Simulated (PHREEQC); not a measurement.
PHREEQC input (ion-association model, wateq4f.dat):

```
SOLUTION_SPECIES
  PO4-3 + 3H+ = H3PO4  # constants of phreeqc.dat
    -log_k 21.721
    -delta_h -10.1 kJ
SOLUTION 1
  temp 25
  units mol/kgw
  pH 7 charge
  S(6) 0.11
  Cu(2) 0.11066
  Cl 0.001397
  P 5.6e-05
  Na 0.000133
END
```

Output (species under 1e-12 mol/kgw left out):

```
Initial solution 1.

-----------------------------Solution composition------------------------------

	Elements           Molality       Moles

	Cl                1.397e-03   1.397e-03
	Cu(2)             1.107e-01   1.107e-01
	Na                1.330e-04   1.330e-04
	P                 5.600e-05   5.600e-05
	S(6)              1.100e-01   1.100e-01

----------------------------Description of solution----------------------------

                                       pH  =   4.509      Charge balance
                                       pe  =   4.000
                        Activity of water  =   0.997
                 Ionic strength (mol/kgw)  =   2.257e-01
                       Mass of water (kg)  =   1.000e+00
                 Total alkalinity (eq/kg)  =   3.596e-16
                       Temperature (°C)  =  25.00
                  Electrical balance (eq)  =  -4.302e-16
 Percent error, 100*(Cat-|An|)/(Cat+|An|)  =  -0.00
                               Iterations  =   8
                                  Total H  = 1.110128e+02
                                  Total O  = 5.594654e+01

----------------------------Distribution of species----------------------------

                                               Log       Log       Log    mole V
   Species          Molality    Activity  Molality  Activity     Gamma  cm³/mol

   H+              3.904e-05   3.096e-05    -4.408    -4.509    -0.101      0.00
   OH-             4.626e-10   3.225e-10    -9.335    -9.492    -0.157     (0)
   H2O             5.551e+01   9.971e-01     1.744    -0.001     0.000     18.07
Cl            1.397e-03
   Cl-             1.334e-03   9.369e-04    -2.875    -3.028    -0.153     (0)
   CuCl+           6.340e-05   4.497e-05    -4.198    -4.347    -0.149     (0)
   CuCl2           2.148e-08   2.263e-08    -7.668    -7.645     0.023     (0)
Cu(2)         1.107e-01
   Cu+2            5.646e-02   1.783e-02    -1.248    -1.749    -0.501     (0)
   CuSO4           5.403e-02   5.691e-02    -1.267    -1.245     0.023     (0)
   CuCl+           6.340e-05   4.497e-05    -4.198    -4.347    -0.149     (0)
   Cu2(OH)2+2      4.769e-05   1.444e-05    -4.322    -4.840    -0.519     (0)
   CuOH+           8.099e-06   5.744e-06    -5.092    -5.241    -0.149     (0)
   Cu(OH)2         3.670e-07   3.866e-07    -6.435    -6.413     0.023     (0)
   CuCl2           2.148e-08   2.263e-08    -7.668    -7.645     0.023     (0)
Na            1.330e-04
   Na+             1.234e-04   9.097e-05    -3.909    -4.041    -0.132     (0)
   NaSO4-          9.646e-06   7.126e-06    -5.016    -5.147    -0.131     (0)
   NaHPO4-         1.976e-11   1.460e-11   -10.704   -10.836    -0.131     (0)
P             5.600e-05
   H2PO4-          5.553e-05   4.103e-05    -4.255    -4.387    -0.131     (0)
   HPO4-2          2.882e-07   8.228e-08    -6.540    -7.085    -0.544     (0)
   H3PO4           1.775e-07   1.870e-07    -6.751    -6.728     0.023     (0)
   NaHPO4-         1.976e-11   1.460e-11   -10.704   -10.836    -0.131     (0)
S(6)          1.100e-01
   SO4-2           5.589e-02   1.563e-02    -1.253    -1.806    -0.553     (0)
   CuSO4           5.403e-02   5.691e-02    -1.267    -1.245     0.023     (0)
   HSO4-           6.529e-05   4.704e-05    -4.185    -4.328    -0.142     (0)
   NaSO4-          9.646e-06   7.126e-06    -5.016    -5.147    -0.131     (0)

------------------------------Saturation indices-------------------------------

  Phase               SI** log IAP   log K(298 K,   1 atm)

  Antlerite         2.69     10.98    8.29  Cu3(OH)4SO4
  Atacamite        -0.34      7.00    7.34  Cu2(OH)3Cl
  Brochantite       2.91     18.25   15.34  Cu4(OH)6SO4
  Chalcanthite     -0.92     -3.56   -2.64  CuSO4:5H2O
  Cu(OH)2          -1.37      7.27    8.64  Cu(OH)2
  Cu3(PO4)2         1.76    -35.09  -36.85  Cu3(PO4)2
  Cu3(PO4)2:3H2O    0.03    -35.09  -35.12  Cu3(PO4)2:3H2O
  CuOCuSO4         -7.82      3.71   11.53  CuO:CuSO4
  CuSO4            -6.56     -3.55    3.01  CuSO4
  H2(g)           -17.02    -20.17   -3.15  H2
  H2O(g)           -1.51     -0.00    1.51  H2O
  Halite           -8.65     -7.07    1.58  NaCl
  Langite           1.46     18.25   16.79  Cu4(OH)6SO4:H2O
  Melanothallite  -11.54     -7.81    3.73  CuCl2
  Mirabilite       -8.79     -9.90   -1.11  Na2SO4:10H2O
  O2(g)           -49.15    -52.05   -2.89  O2
  Tenorite         -0.35      7.27    7.62  CuO
  Thenardite       -9.71     -9.89   -0.18  Na2SO4

**For a gas, SI = log10(fugacity). Fugacity = pressure * phi / 1 atm.
  For ideal gases, phi = 1.
```

Precipitation was switched off in this run. Examples of supersaturated solids here: Antlerite, Brochantite. Others may be too. H3PO4, which wateq4f.dat lacks, is added to it with the constant of phreeqc.dat. The database has no phosphate complexes of Cu. Rows of some solids may be left out of the saturation table. The pe isn't typed and stays at its default of 4, so the indices of metals, sulfur and redox gases mean little.
